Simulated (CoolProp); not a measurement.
The fluid at 298.15 K and 0.353 MPa is compressed adiabatically to 1.94 MPa with isentropic efficiency 0.9. The same conditions are run with several fluids, on thermodynamics alone (safety and materials aside).

Computed with CoolProp (reference Helmholtz-energy equation of state of each fluid (R1234yf: Lemmon 2022; C2F6 (R116): Lemmon 2006; R13: Platzer 1990; dry air: Lemmon 2000; ethylene: Smukala 2000)). The equations of Platzer and Polt are older, rougher fits. Blends and air are pseudo-pure fits.

```json
[
 {"fluid": "R1234yf", "work (kJ/kg)": "(withheld)", "final temperature (K)": "(withheld)", "final density (kg/m³)": "102"},
 {"fluid": "C2F6 (R116)", "work (kJ/kg)": "33.9", "final temperature (K)": "349.2", "final density (kg/m³)": "105"},
 {"fluid": "R13", "work (kJ/kg)": "47.4", "final temperature (K)": "376.8", "final density (kg/m³)": "70.4"},
 {"fluid": "dry air", "work (kJ/kg)": "209", "final temperature (K)": "(withheld)", "final density (kg/m³)": "13.3"},
 {"fluid": "ethylene", "work (kJ/kg)": "(withheld)", "final temperature (K)": "414.8", "final density (kg/m³)": "(withheld)"}
]
```

Question: Complete the blanks.

Answer: 
- R1234yf, work (kJ/kg): 37.5
- R1234yf, final temperature (K): 358.6
- dry air, final temperature (K): 504.3
- ethylene, work (kJ/kg): 191
- ethylene, final density (kg/m³): 16.4
